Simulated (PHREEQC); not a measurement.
Consider water at 25 °C with 0.0017 mol NaHCO3, 0.069 mol Na2HPO4 and 6.4e-05 mol KCl per kg of water. Closed to the air; pH follows from the charge balance.

Computed with PHREEQC (ion-association model, phreeqc.dat).

No solid was allowed to form.

Problem. What pH, density does the model give?

Solution. pH 8.98; density 1.006 g/cm³.

Problem. In which forms is C present?

Solution. HCO3- 81 %, CO3-2 8.7 %, NaCO3- 6.8 %, NaHCO3 3.3 % of the C.
